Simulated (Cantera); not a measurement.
What does this Cantera script print?

```python
import numpy as np
import cantera as ct

gas_names = """
    AL ALH ALI ALI3 ALO ALOH ALO2 ALO2H AL2 AL2I6 AL2O AL2O2 H HALO HI HO2 H2 H2O H2O2 I I2 O OH O2 O3
""".split()
cond_names = """
    AL(cr) AL(L) ALI3(s) ALI3(L) AL2O3(a) AL2O3(L) H2O(s) H2O(L) I2(cr) I2(L)
""".split()


# ... load() reads the species with a 1 bar reference pressure and builds the phases ...
atoms = {
    'Al2O3': {'AL': 2, 'O': 3},
    'HI': {'H': 1, 'I': 1},
    'O2': {'O': 2},
}
top_T = {}  # K; cautious upper limits of use, not melting points


# ... equilibrate(T, P, feed) seeds the gas with the atoms and calls Mixture.equilibrate('TP', solver="vcs", rtol=1e-11, max_steps=5000) ...
results = []
feed = {'Al2O3': 1, 'HI': 0.4, 'O2': 0.029}  # mol
P = 10000  # Pa
for T in [1025, 1075, 1125, 1175, 1225, 1275, 1325, 1375, 1425, 1475, 1525, 1575, 1625]:
    mix = equilibrate(T, P, feed)
    results.append((T, P, feed, dict(zip(mix.species_names, mix.species_moles))))

top = {s: max(r[3][s] / sum(r[3][g] for g in gas_names) for r in results) for s in gas_names}
cols = sorted((s for s in top if top[s] > 1e-05), key=lambda s: -top[s])[:7]
seen = [c for c in cond_names if any(r[3].get(c, 0) > 1e-12 for r in results)]
print("log10 of partial pressures in bar; condensed amounts in mol")
print(f"{'T/K':>10s}" + "".join(f"{s[:9]:>10s}" for s in cols + seen))
for T, P, feed, n in results:
    ng = sum(n[g] for g in gas_names)
    print(f"{T:10.4g}" + "".join(f"{np.log10(max(n[s] / ng * P / 1e5, 1e-99)):10.3f}" for s in cols)
          + "".join(f"{n.get(c, 0):10.4g}" for c in seen))
```

It prints:

```
log10 of partial pressures in bar; condensed amounts in mol
       T/K         I        HI        H2        I2       H2O         H  AL2O3(a)
      1025    -2.054    -1.263    -2.177    -1.793    -1.858    -9.450         1
      1075    -1.895    -1.284    -2.140    -1.840    -1.867    -8.904         1
      1125    -1.760    -1.310    -2.100    -1.903    -1.878    -8.402         1
      1175    -1.648    -1.342    -2.057    -1.983    -1.890    -7.940         1
      1225    -1.556    -1.380    -2.012    -2.080    -1.904    -7.512         1
      1275    -1.482    -1.424    -1.966    -2.191    -1.917    -7.115         1
      1325    -1.423    -1.474    -1.921    -2.312    -1.930    -6.747         1
      1375    -1.376    -1.527    -1.880    -2.441    -1.941    -6.405         1
      1425    -1.339    -1.585    -1.843    -2.574    -1.951    -6.087         1
      1475    -1.310    -1.645    -1.810    -2.709    -1.961    -5.792         1
      1525    -1.287    -1.706    -1.783    -2.843    -1.968    -5.517         1
      1575    -1.269    -1.768    -1.759    -2.975    -1.975    -5.261         1
      1625    -1.254    -1.830    -1.740    -3.104    -1.981    -5.021         1
```

Cantera equilibrium calculation (NASA polynomials, part measured and part estimated; ideal gas, pure solids and liquids). Gases not in the tables: Al(OH)3.
